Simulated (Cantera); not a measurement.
A freely propagating, adiabatic, planar premixed flame of 6.54 % C₂H₄, 16.3 % O₂, 77.1 % N₂, unburnt at 450 K and 0.118 atm; unity-Lewis-number transport, grid criteria slope 0.08 and curve 0.16, no radiation.

Computed with Cantera and GRI-Mech 3.0 (53 species, 325 reactions). GRI-Mech 3.0 was tuned for natural gas; its chemistry of ethylene as a main component is partial and can be far from experiment. Unity Lewis numbers drop preferential diffusion, which matters most where H2 and H carry the flame. Burning velocities carry a grid error of a few per cent, more on coarse grids.

Task: Predict: laminar burning velocity; thermal thickness; peak x(C₂H); peak x(CH₂O).

Result: 
- laminar burning velocity: 99.4 cm/s
- thermal thickness: 2.47 mm
- peak x(C₂H): 3.69e-6
- peak x(CH₂O): 0.00115
